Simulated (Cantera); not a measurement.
Input: 1 mol Si, 0.014 mol CO2, 30 mol N2, at 2173 K and 0.900 bar.

These are equilibrium values from Cantera (NASA tables, ideal gas, pure condensed phases), not measurements of a reactor. Candidate condensed phases: C, Si, SiC, SiO2, Si2N2O, Si3N4; 34 gas species. Mutual solubility and eutectic melting of coexisting phases are not modelled. The tables' values for SiN are old estimates; treat these amounts as uncertain. The numbers say what is thermodynamically allowed, not how fast it happens.

Base state: N2 0.999, SiO 0.000540, CO 0.000392, Si 0.000314, Si2N 5.99e-5, SiN 5.31e-5, Si2C 1.68e-5 (mole fractions); condensed: Si(l) + SiC(s).

Problem. What changes in the equilibrium state with this change: 0.46 mol CH4 added?

Solution. 
| species | before | after |
|---|---|---|
| N2 | 0.999 | 0.968 |
| H2 | 0 | 0.0290 |
| H | 0 | 0.000866 |
| SiO | 0.000540 | 0.000524 |
| HCN | 0 | 0.000456 |
| HNC | 0 | 3.46e-5 |
| Si(l), mol | 0.966 | 0.520 |
| SiC(s), mol | 0.00170 | 0.446 |
Further candidate phases: C6H6, C7H8, C8H18, H2O.
